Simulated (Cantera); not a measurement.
## Counterflow diffusion flame

A counterflow diffusion flame at 750 Torr, nozzles 20 mm apart: fuel side 100 % C2H6 at 400 K, oxidiser side 18.0 % O2, 82.0 % N2 at 550 K, fuel mass flux 1.4 times the oxidiser's; mixture-averaged transport, no radiation.

Model: GRI-Mech 3.0 (53 species, 325 reactions), integrated in Cantera. GRI-Mech 3.0 has no aromatics or soot, which form on the fuel side of real flames. The maximum strain rate includes the flame's own expansion and is several times the mean. A flux with no burning solution from the previous one only brackets extinction.

```csv
oxidiser flux (kg/m²/s),max strain (1/s),mean strain (1/s),T max (K),peak x OH,peak x H,peak x NO,peak x CO,peak x C2H2
0.25,233,39.3,1975,0.00600,0.00412,0.000191,0.0501,0.0336
0.36,323,56.5,1951,0.00591,0.00439,0.000173,0.0503,0.0314
0.52,451,81.6,1931,0.00584,0.00467,0.000155,0.0507,0.0294
0.75,628,118,1909,0.00569,0.00490,0.000134,0.0513,0.0271
1.1,888,173,1882,0.00543,0.00505,0.000108,0.0523,0.0243
1.5,1180,236,1857,0.00512,0.00507,8.50e-5,0.0535,0.0217
2.2,1660,345,1816,0.00456,0.00486,5.51e-5,0.0559,0.0176
3.2,2310,502,1755,0.00366,0.00420,2.56e-5,0.0590,0.0122
```
x: mole fraction; the columns are a selection and need not sum to one.

At the next flux tried, 4.6 kg/m²/s, no burning solution was found from the previous one.
